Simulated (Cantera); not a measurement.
A perfectly stirred reactor is fed with 2.42 % C₂H₆, 0.765 % O₂, 96.8 % N₂, equivalence ratio 11, at 2100 Torr; it is held at 1275 K, and followed from long to short residence time.

Computed with Cantera and GRI-Mech 3.0 (53 species, 325 reactions). GRI-Mech 3.0 stops at C3 and has no aromatics, soot or wall deposition, so with more carbon than oxygen in the feed, carbon stays in small species such as C2H2 where larger ones or solid carbon would form.

Task: Predict: x(C₂H₆) at τ = 18.0 s; x(O₂) at τ = 18.0 s; x(H) at τ = 18.0 s; x(CH₂CO) at τ = 18.0 s; x(C₂H₆) at τ = 79.0 ms; x(O₂) at τ = 79.0 ms; x(H) at τ = 79.0 ms; x(CH₂CO) at τ = 79.0 ms.

Result: 
```json
{
  "x(C₂H₆) at τ = 18.0 s": "5.62e-5",
  "x(O₂) at τ = 18.0 s": "3.29e-5",
  "x(H) at τ = 18.0 s": "2.71e-7",
  "x(CH₂CO) at τ = 18.0 s": "1.23e-5",
  "x(C₂H₆) at τ = 79.0 ms": "0.000970",
  "x(O₂) at τ = 79.0 ms": "0.000529",
  "x(H) at τ = 79.0 ms": "2.60e-6",
  "x(CH₂CO) at τ = 79.0 ms": "0.000233"
}
```
